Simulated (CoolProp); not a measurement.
A single-stage vapour-compression cycle with the fluid: evaporating at 262.15 K (dew point), condensing at 316.15 K (bubble point), superheat 2 K, subcooling 8 K, compressor efficiency 0.65, no pressure losses. The same conditions are run with several fluids, on thermodynamics alone (safety and materials aside).

Model: reference Helmholtz-energy equation of state of each fluid (propane: Lemmon 2009; isopentane: Lemmon 2006; R365MFC: Lemmon 2016; vinyl chloride: Thol 2022; CF3OCH3 (HFE-143m): Akasaka 2012; R115: Lemmon 2016), in CoolProp.

Rank propane, isopentane, R365MFC, vinyl chloride, CF3OCH3 (HFE-143m), R115 by cooling COP, highest first.

vinyl chloride (2.74), isopentane (2.69), R365MFC (2.65), CF3OCH3 (HFE-143m) (2.55), propane (2.53), R115 (2.25)

```
fluid               pressure ratio  discharge temperature (K)  refrigerating effect (kJ/kg)  volumetric capacity (kJ/m³)
------------------  --------------  -------------------------  ----------------------------  ---------------------------
propane                       4.39                      341.9                           273                         2000
isopentane                    7.94                      329.3                           272                          190
R365MFC                       10.8                      324.9                           151                          106
vinyl chloride                5.74                      384.7                           285                          953
CF3OCH3 (HFE-143m)            5.53                      336.6                           142                         1180
R115                          4.60                      321.6                          66.2                         1570
```
